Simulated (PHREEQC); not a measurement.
Part of a PHREEQC output (ion-association model, wateq4f.dat) (species under 1e-09 mol/kgw left out):

```
Initial solution 1.

-----------------------------Solution composition------------------------------

	Elements           Molality       Moles

	Ca                9.500e-05   9.500e-05
	F                 1.800e-04   1.800e-04
	Na                1.800e-04   1.800e-04
	S(6)              9.500e-05   9.500e-05

----------------------------Description of solution----------------------------

                                       pH  =   7.050      Charge balance
                                       pe  =   4.000
                        Activity of water  =   1.000
                 Ionic strength (mol/kgw)  =   5.540e-04
                       Mass of water (kg)  =   1.000e+00
                 Total alkalinity (eq/kg)  =  -3.879e-18
                       Temperature (°C)  =  25.00
                  Electrical balance (eq)  =   1.281e-15
 Percent error, 100*(Cat-|An|)/(Cat+|An|)  =   0.00
                               Iterations  =   3
                                  Total H  = 1.110124e+02
                                  Total O  = 5.550660e+01

----------------------------Distribution of species----------------------------

                                               Log       Log       Log    mole V
   Species          Molality    Activity  Molality  Activity     Gamma  cm³/mol

   OH-             1.154e-07   1.124e-07    -6.938    -6.949    -0.012     (0)
   H+              9.143e-08   8.910e-08    -7.039    -7.050    -0.011      0.00
   H2O             5.551e+01   1.000e+00     1.744    -0.000     0.000     18.07
Ca            9.500e-05
   Ca+2            9.346e-05   8.404e-05    -4.029    -4.076    -0.046     (0)
   CaSO4           1.409e-06   1.410e-06    -5.851    -5.851     0.000     (0)
   CaF+            1.316e-07   1.281e-07    -6.881    -6.892    -0.012     (0)
F             1.800e-04
   F-              1.798e-04   1.751e-04    -3.745    -3.757    -0.012     (0)
   CaF+            1.316e-07   1.281e-07    -6.881    -6.892    -0.012     (0)
   HF              2.339e-08   2.339e-08    -7.631    -7.631     0.000     (0)
   NaF             1.764e-08   1.764e-08    -7.753    -7.753     0.000     (0)
Na            1.800e-04
   Na+             1.799e-04   1.752e-04    -3.745    -3.757    -0.012     (0)
   NaSO4-          7.579e-08   7.380e-08    -7.120    -7.132    -0.012     (0)
   NaF             1.764e-08   1.764e-08    -7.753    -7.753     0.000     (0)
S(6)          9.500e-05
   SO4-2           9.351e-05   8.407e-05    -4.029    -4.075    -0.046     (0)
   CaSO4           1.409e-06   1.410e-06    -5.851    -5.851     0.000     (0)
   NaSO4-          7.579e-08   7.380e-08    -7.120    -7.132    -0.012     (0)

------------------------------Saturation indices-------------------------------

  Phase               SI** log IAP   log K(298 K,   1 atm)

  Fluorite         -0.99    -11.59  -10.60  CaF2
  Gypsum           -3.57     -8.15   -4.58  CaSO4:2H2O
  H2(g)           -22.10    -25.25   -3.15  H2
  H2O(g)           -1.51     -0.00    1.51  H2O
  Mirabilite      -10.47    -11.59   -1.11  Na2SO4:10H2O
  O2(g)           -38.99    -41.88   -2.89  O2
  Portlandite     -12.78     10.02   22.80  Ca(OH)2
  Thenardite      -11.41    -11.59   -0.18  Na2SO4

**For a gas, SI = log10(fugacity). Fugacity = pressure * phi / 1 atm.
  For ideal gases, phi = 1.
```

Task: What share of the S does its main species hold, and what mean charge does dissolved S carry?

Result: SO4-2 holds 98 % of the S; over all its species the charge per S is -1.97.

Precipitation was switched off in this run. Rows of some solids may be left out of the saturation table. The pe isn't typed and stays at its default of 4, so the indices of metals, sulfur and redox gases mean little.
